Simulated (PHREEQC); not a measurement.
PHREEQC input (ion-association model, wateq4f.dat):

```
SOLUTION_SPECIES
  PO4-3 + 3H+ = H3PO4  # constants of phreeqc.dat
    -log_k 21.721
    -delta_h -10.1 kJ
SOLUTION 1
  temp 25
  units mol/kgw
  pH 7 charge
  F 0.194
  Na 0.014
  P 0.26
END
```

Output (species under 1e-10 mol/kgw left out):

```
Initial solution 1.

-----------------------------Solution composition------------------------------

	Elements           Molality       Moles

	F                 1.940e-01   1.940e-01
	Na                1.400e-02   1.400e-02
	P                 2.600e-01   2.600e-01

----------------------------Description of solution----------------------------

                                       pH  =   1.461      Charge balance
                                       pe  =   4.000
                        Activity of water  =   0.992
                 Ionic strength (mol/kgw)  =   5.468e-02
                       Mass of water (kg)  =   1.000e+00
                 Total alkalinity (eq/kg)  =  -4.400e-01
                       Temperature (°C)  =  25.00
                  Electrical balance (eq)  =   2.519e-16
 Percent error, 100*(Cat-|An|)/(Cat+|An|)  =   0.00
                               Iterations  =  12
                                  Total H  = 1.119724e+02
                                  Total O  = 5.654622e+01

----------------------------Distribution of species----------------------------

                                               Log       Log       Log    mole V
   Species          Molality    Activity  Molality  Activity     Gamma  cm³/mol

   H+              4.069e-02   3.459e-02    -1.391    -1.461    -0.071      0.00
   H2O             5.551e+01   9.920e-01     1.744    -0.003     0.000     18.07
F             1.940e-01
   HF              1.167e-01   1.182e-01    -0.933    -0.927     0.005     (0)
   H2F2            3.594e-02   3.640e-02    -1.444    -1.439     0.005     (0)
   F-              2.829e-03   2.278e-03    -2.548    -2.642    -0.094     (0)
   HF2-            1.283e-03   1.033e-03    -2.892    -2.986    -0.094     (0)
   NaF             1.481e-05   1.500e-05    -4.829    -4.824     0.005     (0)
Na            1.400e-02
   Na+             1.399e-02   1.144e-02    -1.854    -1.941    -0.087     (0)
   NaF             1.481e-05   1.500e-05    -4.829    -4.824     0.005     (0)
   NaHPO4-         2.025e-09   1.668e-09    -8.694    -8.778    -0.084     (0)
P             2.600e-01
   H3PO4           2.094e-01   2.121e-01    -0.679    -0.673     0.005     (0)
   H2PO4-          5.056e-02   4.164e-02    -1.296    -1.380    -0.084     (0)
   HPO4-2          1.653e-07   7.474e-08    -6.782    -7.126    -0.345     (0)
   NaHPO4-         2.025e-09   1.668e-09    -8.694    -8.778    -0.084     (0)

------------------------------Saturation indices-------------------------------

  Phase               SI** log IAP   log K(298 K,   1 atm)

  H2(g)           -10.92    -14.07   -3.15  H2
  H2O(g)           -1.51     -0.00    1.51  H2O
  O2(g)           -61.35    -64.24   -2.89  O2

**For a gas, SI = log10(fugacity). Fugacity = pressure * phi / 1 atm.
  For ideal gases, phi = 1.
```

No solid was allowed to form. Complexes and solids missing from the database can't appear. wateq4f.dat counts part of the HF as a dimer, H2F2, which phreeqc.dat doesn't know; its constant is uncertain. H3PO4, which wateq4f.dat lacks, is added to it with the constant of phreeqc.dat. Rows of some solids may be left out of the saturation table. The pe isn't typed and stays at its default of 4, so the indices of metals, sulfur and redox gases mean little.
